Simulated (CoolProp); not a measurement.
A single-stage vapour-compression cycle with acetone: evaporating at 276.15 K (dew point), condensing at 307.15 K (bubble point), superheat 5 K, subcooling 0 K, compressor efficiency 0.85, no pressure losses. Each further row changes one setting.

Model: reference Helmholtz-energy equation of state, Lemmon 2006, in CoolProp. It is a short technical equation, of lower accuracy than the large ones.

```tsv
case	cooling COP	pressure ratio	discharge temperature (K)	refrigerating effect (kJ/kg)	volumetric capacity (kJ/m³)
as stated	6.95	4.11	336.7	496	136
evaporating temperature 281.15 K	8.56	3.19	331.9	502	174
condensing temperature 302.15 K	8.40	3.35	328.5	507	139
subcooling 5 K	7.11	4.11	336.7	507	139
superheat 15 K	6.89	4.11	347.3	509	134
compressor efficiency 0.75	6.14	4.11	343.2	496	136
```
